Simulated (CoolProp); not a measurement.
The fluid at 293.15 K and 6.74 MPa flows at 1.8 m/s in a round tube of 10 mm bore and 0.25 µm roughness, fully developed (64/Re and Nu = 3.66 if laminar; Colebrook and Gnielinski if turbulent). The same conditions are run with several fluids, on thermodynamics alone (safety and materials aside).

Model: reference Helmholtz-energy equation of state of each fluid (ammonia: Gao 2020; C3F8 (R218): Lemmon 2006; R1234yf: Lemmon 2022; R245fa: Akasaka 2015; R507A: Lemmon 2003), in CoolProp. Blends and air are pseudo-pure fits.

Problem. Rank ammonia, C3F8 (R218), R1234yf, R245fa, R507A by Reynolds number, highest first.

Solution. R507A (126000), R1234yf (116000), C3F8 (R218) (115000), ammonia (77300), R245fa (53900)

```
fluid        Darcy friction factor  pressure drop (Pa/m)  heat-transfer coefficient (W/(m² K))  mass flow (kg/h)
-----------  ---------------------  --------------------  ------------------------------------  ----------------
ammonia                     0.0191                  1910                                 10900               313
C3F8 (R218)                 0.0176                  4060                                  2910               724
R1234yf                     0.0176                  3270                                  3390               583
R245fa                      0.0206                  4580                                  3200               697
R507A                       0.0173                  3140                                  3630               570
```

Transport values come from each fluid's own correlations; those of C3F8 (R218), R1234yf, R245fa are estimates that may be off by 10 % or more.
